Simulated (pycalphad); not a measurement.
All values are pycalphad results on the COST 507 light-alloy database (1999) (1 atm), not direct measurements. The data set is of 1999 and partly superseded. Phase fractions are per mole of atoms. Diffusion is slow at the low end, where real alloys seldom reach equilibrium.

### Question
Give the equilibrium state of Si-87.2Ti (at.%) at 700 K.

### Answer
```
T = 700.00 K, P = 101325 Pa, N = 1 mol of atoms
G = -50893 J/mol, H = -14630 J/mol, S = 51.81 J/(mol K)  (SER reference)
chemical potentials (J/mol): Si -215188, Ti -26776
phase             fraction      x(Si)      x(Ti)
SITI3               0.5053     0.2500     0.7500
HCP_A3              0.4947     0.0034     0.9966
```

### Question
Give the equilibrium state of Si-87.2Ti (at.%) at 1500 K.

### Answer
BCC_A2, fraction 0.726, with 95.9 Ti at.%; SI3TI5, fraction 0.274, with 64.2 Ti at.%.

Database names, with the compositions (at.%) that they take in these runs: SI3TI5: Ti 64 Si 36; SITI3: Ti 75 Si 25. BCC_A2 is bcc; HCP_A3 is hcp.
